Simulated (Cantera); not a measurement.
An adiabatic, constant-volume homogeneous reactor starts with C2H4 : O2 : N2 = 1 : 6.67 : 25.1 (molar parts), equivalence ratio 0.45, at 1000 K and 1.01 bar. Integrator tolerance rtol = 1e-08.

Cantera simulation using GRI-Mech 3.0 (53 species, 325 reactions); the numbers are that mechanism's predictions, not measurements. GRI-Mech 3.0 was tuned for natural gas; its chemistry of ethylene as a main component is partial and can be far from experiment.

Problem. What does this change do: initial temperature 1000 to 1350 K?

Solution. 
| quantity | before | after |
|---|---|---|
| time of steepest temperature rise | 0.125 s | 87.3 µs |
| temperature at 9.00 s | 2303 K | 2517 K |
| equilibrium temperature | 2303 K | 2517 K |
| x(C2H4) at 9.00 s | <1e-12 (gas-phase equilibrium <1e-12) | <1e-12 (gas-phase equilibrium <1e-12) |
| x(O2) at 9.00 s | 0.106 (gas-phase equilibrium 0.106) | 0.102 (gas-phase equilibrium 0.102) |
| x(O) at 9.00 s | 0.00108 (gas-phase equilibrium 0.00108) | 0.00366 (gas-phase equilibrium 0.00366) |
| x(H2) at 9.00 s | 0.000250 (gas-phase equilibrium 0.000250) | 0.000815 (gas-phase equilibrium 0.000815) |
| x(C2H2) at 9.00 s | <1e-12 (gas-phase equilibrium <1e-12) | <1e-12 (gas-phase equilibrium <1e-12) |
| x(HCO) at 9.00 s | 6.64e-11 (gas-phase equilibrium 6.64e-11) | 7.55e-10 (gas-phase equilibrium 7.55e-10) |

Problem. What does this change do: initial temperature 1000 to 1750 K?

Solution. 
```tsv
quantity	before	after
time of steepest temperature rise	0.125 s	17.8 µs
temperature at 9.00 s	2303 K	2710 K
equilibrium temperature	2303 K	2710 K
x(C2H4) at 9.00 s	<1e-12 (gas-phase equilibrium <1e-12)	<1e-12 (gas-phase equilibrium <1e-12)
x(O2) at 9.00 s	0.106 (gas-phase equilibrium 0.106)	0.0988 (gas-phase equilibrium 0.0988)
x(O) at 9.00 s	0.00108 (gas-phase equilibrium 0.00108)	0.00944 (gas-phase equilibrium 0.00944)
x(H2) at 9.00 s	0.000250 (gas-phase equilibrium 0.000250)	0.00193 (gas-phase equilibrium 0.00193)
x(C2H2) at 9.00 s	<1e-12 (gas-phase equilibrium <1e-12)	<1e-12 (gas-phase equilibrium <1e-12)
x(HCO) at 9.00 s	6.64e-11 (gas-phase equilibrium 6.64e-11)	4.36e-9 (gas-phase equilibrium 4.36e-9)
```
